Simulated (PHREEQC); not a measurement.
PHREEQC input (ion-association model, wateq4f.dat):

```
SOLUTION_MASTER_SPECIES
  Amm  AmmH+  0  AmmH  17.031  # ammonia with no redox link, constants of NH4+
SOLUTION_SPECIES
  AmmH+ = AmmH+
    -log_k 0
  AmmH+ = Amm + H+
    -log_k -9.252
    -delta_h 12.48 kcal
    -analytic 0.6322 -0.001225 -2835.76
    -gamma 2.5 0.0
  AmmH+ + SO4-2 = AmmHSO4-
    -log_k 1.11
    -gamma 5.0 0.0
PHASES
  Amm(g)
    Amm = Amm
    -log_k 1.770
    -delta_h -8.170 kcal
EXCHANGE_SPECIES
  AmmH+ + X- = AmmHX
    -log_k 0.6
SOLUTION 1
  temp 5
  units mol/kgw
  pH 7 charge
  As(3) 0.00073
  Na 0.00025
  Cl 0.24
  Ca 0.12
SOLUTION 2
  temp 5
  units mol/kgw
  pH 7 charge
  Amm 0.007
  B 0.00086
END
SELECTED_OUTPUT 1
  -reset false
  -pH true
  -pe true
  -ionic_strength true
  -water true
  -totals Amm As B Ca Cl Na As(3) As(5)
  -molalities H+ H3AsO4 H3BO3 Ca+2 Cl- Na+ H2BO3- CaOH+ O2 OH-
    H2AsO3- HAsO3-2 AsO3-3 H4AsO3+ H2AsO4- HAsO4-2 AsO4-3 H3AsO3 AmmH+ Amm
  -equilibrium_phases Portlandite Arsenolite Halite
PRINT
  -reset false
MIX 1
  1 1
  2 0
EQUILIBRIUM_PHASES 1
  Portlandite 0 0
  Arsenolite 0 0
  Halite 0 0
END
# ... the last block is repeated for the other 20 points of share of solution B
```

Selected output (columns that matter, 21 of 21 rows; share of solution B added in front):

```
share of solution B	pH	mu	Amm	As	B	Ca	Cl	Na	m_H+	m_H3BO3	m_Ca+2	m_Cl-	m_Na+	m_H2BO3-
0	9.0163	0.36023	0	0.00073	0	0.12	0.24	0.00025	1.2338e-09	0	0.11999	0.24	0.00025	0
0.05	9.5539	0.34245	0.00035	0.0006935	4.3e-05	0.114	0.228	0.0002375	3.57e-10	1.2771e-05	0.11397	0.228	0.0002375	3.0229e-05
0.1	9.8549	0.32454	0.0007	0.000657	8.6e-05	0.108	0.216	0.000225	1.781e-10	1.5154e-05	0.10795	0.216	0.000225	7.0846e-05
0.15	10.039	0.30659	0.00105	0.0006205	0.000129	0.102	0.204	0.0002125	1.1633e-10	1.6027e-05	0.10193	0.204	0.0002125	0.00011297
0.2	10.163	0.28861	0.0014	0.000584	0.000172	0.096	0.192	0.0002	8.7136e-11	1.6761e-05	0.095906	0.192	0.0002	0.00015524
0.25	10.255	0.27062	0.00175	0.0005475	0.000215	0.09	0.18	0.0001875	7.0351e-11	1.7504e-05	0.08989	0.18	0.0001875	0.0001975
0.3	10.326	0.25264	0.0021	0.000511	0.000258	0.084	0.168	0.000175	5.9434e-11	1.8264e-05	0.083878	0.168	0.000175	0.00023974
0.35	10.385	0.23465	0.00245	0.0004745	0.000301	0.078	0.156	0.0001625	5.1726e-11	1.9038e-05	0.077868	0.156	0.0001625	0.00028196
0.4	10.435	0.21666	0.0028	0.000438	0.000344	0.072	0.144	0.00015	4.5959e-11	1.9823e-05	0.071861	0.144	0.00015	0.00032418
0.45	10.478	0.19867	0.00315	0.0004015	0.000387	0.066	0.132	0.0001375	4.1453e-11	2.0621e-05	0.065857	0.132	0.0001375	0.00036638
0.5	10.516	0.18069	0.0035	0.000365	0.00043	0.06	0.12	0.000125	3.7814e-11	2.1432e-05	0.059856	0.12	0.000125	0.00040857
0.55	10.55	0.16271	0.00385	0.0003285	0.000473	0.054	0.108	0.0001125	3.4797e-11	2.2264e-05	0.053857	0.108	0.0001125	0.00045074
0.6	10.581	0.14472	0.0042	0.000292	0.000516	0.048	0.096	0.0001	3.2239e-11	2.3123e-05	0.04786	0.096	0.0001	0.00049288
0.65	10.609	0.12674	0.00455	0.0002555	0.000559	0.042	0.084	8.75e-05	3.0029e-11	2.4018e-05	0.041866	0.084	8.75e-05	0.00053498
0.7	10.634	0.10876	0.0049	0.000219	0.000602	0.036	0.072	7.5e-05	2.8088e-11	2.4965e-05	0.035874	0.072	7.5e-05	0.00057704
0.75	10.658	0.090786	0.00525	0.0001825	0.000645	0.03	0.06	6.25e-05	2.6357e-11	2.5985e-05	0.029885	0.06	6.25e-05	0.00061902
0.8	10.68	0.07281	0.0056	0.000146	0.000688	0.024	0.048	5e-05	2.4787e-11	2.7111e-05	0.023898	0.048	5e-05	0.00066089
0.85	10.701	0.054837	0.00595	0.0001095	0.000731	0.018	0.036	3.75e-05	2.3339e-11	2.8402e-05	0.017916	0.036	3.75e-05	0.0007026
0.9	10.719	0.036866	0.0063	7.3e-05	0.000774	0.012	0.024	2.5e-05	2.1971e-11	2.9981e-05	0.011937	0.024	2.5e-05	0.00074402
0.95	10.734	0.018898	0.00665	3.65e-05	0.000817	0.006	0.012	1.25e-05	2.0623e-11	3.218e-05	0.0059634	0.012	1.25e-05	0.00078482
1	10.735	0.00092636	0.007	0	0.00086	0	0	0	1.9014e-11	3.7625e-05	0	0	0	0.00082237
```

Complexes and solids missing from the database can't appear. Away from 25 °C the constants follow the database's enthalpies or fits; those with neither stay at their 25 °C values.
